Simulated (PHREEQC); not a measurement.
Part of a PHREEQC output (ion-association model, wateq4f.dat) (species under 1e-09 mol/kgw left out):

```
Initial solution 1.

-----------------------------Solution composition------------------------------

	Elements           Molality       Moles

	Cl                4.200e-01   4.200e-01
	Na                5.100e-03   5.100e-03
	S(6)              2.906e-01   2.906e-01
	Zn                4.800e-01   4.800e-01

----------------------------Description of solution----------------------------

                                       pH  =   1.919      Charge balance
                                       pe  =   4.000
                        Activity of water  =   0.984
                 Ionic strength (mol/kgw)  =   9.933e-01
                       Mass of water (kg)  =   1.000e+00
                 Total alkalinity (eq/kg)  =  -3.600e-02
                       Temperature (°C)  =  20.00
                  Electrical balance (eq)  =  -2.767e-11
 Percent error, 100*(Cat-|An|)/(Cat+|An|)  =  -0.00
                               Iterations  =  11
                                  Total H  = 1.110484e+02
                                  Total O  = 5.666842e+01

----------------------------Distribution of species----------------------------

                                               Log       Log       Log    mole V
   Species          Molality    Activity  Molality  Activity     Gamma  cm³/mol

   H+              1.619e-02   1.206e-02    -1.791    -1.919    -0.128      0.00
   H2O             5.551e+01   9.838e-01     1.744    -0.007     0.000     18.05
Cl            4.200e-01
   Cl-             3.575e-01   2.152e-01    -0.447    -0.667    -0.220     (0)
   ZnCl+           4.334e-02   2.620e-02    -1.363    -1.582    -0.219     (0)
   ZnCl2           4.603e-03   5.786e-03    -2.337    -2.238     0.099     (0)
   ZnCl3-          2.242e-03   1.355e-03    -2.649    -2.868    -0.219     (0)
   ZnCl4-2         8.189e-04   1.404e-04    -3.087    -3.853    -0.766     (0)
   ZnOHCl          2.618e-08   3.291e-08    -7.582    -7.483     0.099     (0)
Na            5.100e-03
   Na+             4.801e-03   3.446e-03    -2.319    -2.463    -0.144     (0)
   NaSO4-          2.991e-04   1.965e-04    -3.524    -3.707    -0.182     (0)
S(6)          2.906e-01
   ZnSO4           1.193e-01   1.499e-01    -0.923    -0.824     0.099     (0)
   SO4-2           7.510e-02   1.175e-02    -1.124    -1.930    -0.805     (0)
   Zn(SO4)2-2      3.802e-02   1.490e-02    -1.420    -1.827    -0.407     (0)
   HSO4-           1.981e-02   1.238e-02    -1.703    -1.907    -0.204     (0)
   NaSO4-          2.991e-04   1.965e-04    -3.524    -3.707    -0.182     (0)
Zn            4.800e-01
   Zn+2            2.717e-01   5.660e-02    -0.566    -1.247    -0.681     (0)
   ZnSO4           1.193e-01   1.499e-01    -0.923    -0.824     0.099     (0)
   ZnCl+           4.334e-02   2.620e-02    -1.363    -1.582    -0.219     (0)
   Zn(SO4)2-2      3.802e-02   1.490e-02    -1.420    -1.827    -0.407     (0)
   ZnCl2           4.603e-03   5.786e-03    -2.337    -2.238     0.099     (0)
   ZnCl3-          2.242e-03   1.355e-03    -2.649    -2.868    -0.219     (0)
   ZnCl4-2         8.189e-04   1.404e-04    -3.087    -3.853    -0.766     (0)
   ZnOHCl          2.618e-08   3.291e-08    -7.582    -7.483     0.099     (0)
   ZnOH+           4.352e-09   3.443e-09    -8.361    -8.463    -0.102     (0)

------------------------------Saturation indices-------------------------------

  Phase               SI** log IAP   log K(293 K,   1 atm)

  Bianchite        -1.46     -3.22   -1.76  ZnSO4:6H2O
  Goslarite        -1.23     -3.23   -2.00  ZnSO4:7H2O
  H2(g)           -11.84    -14.97   -3.13  H2
  H2O(g)           -1.65     -0.01    1.64  H2O
  Halite           -4.70     -3.13    1.57  NaCl
  Mirabilite       -5.57     -6.93   -1.35  Na2SO4:10H2O
  O2(g)           -61.25    -64.10   -2.85  O2
  Thenardite       -6.68     -6.86   -0.17  Na2SO4
  Zincite(c)       -8.83      2.58   11.41  ZnO
  Zincosite        -6.43     -3.18    3.25  ZnSO4
  Zn(OH)2-a        -9.87      2.58   12.45  Zn(OH)2
  Zn(OH)2-b        -9.17      2.58   11.75  Zn(OH)2
  Zn(OH)2-c        -9.62      2.58   12.20  Zn(OH)2
  Zn(OH)2-e        -8.92      2.58   11.50  Zn(OH)2
  Zn(OH)2-g        -9.13      2.58   11.71  Zn(OH)2
  Zn2(OH)2SO4      -8.10     -0.60    7.50  Zn2(OH)2SO4
  Zn2(OH)3Cl      -12.63      2.57   15.20  Zn2(OH)3Cl
  Zn3O(SO4)2      -23.57     -3.77   19.80  ZnO:2ZnSO4
  Zn4(OH)6SO4     -23.85      4.55   28.40  Zn4(OH)6SO4
  Zn5(OH)8Cl2     -30.78      7.72   38.50  Zn5(OH)8Cl2
  ZnCl2            -9.83     -2.58    7.25  ZnCl2
  ZnMetal         -35.46     -9.25   26.22  Zn
  ZnO(a)           -8.73      2.58   11.31  ZnO
  ZnSO4:H2O        -2.75     -3.18   -0.44  ZnSO4:H2O

**For a gas, SI = log10(fugacity). Fugacity = pressure * phi / 1 atm.
  For ideal gases, phi = 1.
```

### Question
What share of the Na does its main species hold, and what mean charge does dissolved Na carry?

### Answer
Na+ holds 94 % of the Na; over all its species the charge per Na is 0.88.

This is a speciation only: nothing precipitates in the calculation. The ionic strength is past about 0.7 mol/kgw, beyond the range of this activity model, so the values are rough. Complexes and solids missing from the database can't appear. Rows of some solids may be left out of the saturation table. The pe isn't typed and stays at its default of 4, so the indices of metals, sulfur and redox gases mean little.
